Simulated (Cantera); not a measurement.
An isothermal, constant-pressure homogeneous reactor starts with 0.860 % C2H6, 0.257 % O2, 98.9 % N2, equivalence ratio 12, at 1350 K and 9.60 bar.

Detailed kinetics in Cantera: GRI-Mech 3.0 (53 species, 325 reactions). GRI-Mech 3.0 stops at C3 and has no aromatics, soot or wall deposition, so with more carbon than oxygen in the feed, carbon stays in small species such as C2H2 where larger ones or solid carbon would form.

x: mole fraction; the columns are a selection and need not sum to one.

```csv
t (s),x C2H6,x O2,x CH2CO,x CH2O,x H2
0.000400,0.00430,0.00212,8.03e-5,9.34e-5,0.00381
0.000925,0.00108,0.00118,0.000274,7.16e-5,0.00759
0.00214,0.000163,0.000412,0.000248,2.30e-5,0.00978
0.00495,4.05e-5,0.000154,0.000132,7.09e-6,0.0108
0.0114,1.60e-5,5.87e-5,5.12e-5,2.21e-6,0.0115
0.0264,7.83e-6,2.10e-5,1.36e-5,6.64e-7,0.0121
0.0612,?,?,?,?,0.0124
0.141,2.59e-6,1.20e-6,3.74e-7,3.08e-8,0.0127
0.327,2.16e-6,5.37e-8,9.46e-8,2.48e-9,0.0128
0.756,2.10e-6,6.24e-11,8.20e-8,1.22e-9,0.0127
1.75,2.07e-6,<1e-12,7.96e-8,1.25e-9,0.0125
4.04,2.05e-6,<1e-12,7.54e-8,1.32e-9,0.0121
9.35,2.07e-6,<1e-12,6.96e-8,1.40e-9,0.0116
21.6,2.15e-6,<1e-12,6.34e-8,1.44e-9,0.0111
50.0,2.21e-6,<1e-12,5.71e-8,1.36e-9,0.0111
```

**Question.** Fill in the missing entries.

**Answer.** 
- 0.0612, x C2H6: 4.10e-6
- 0.0612, x O2: 6.41e-6
- 0.0612, x CH2CO: 2.46e-6
- 0.0612, x CH2O: 1.76e-7
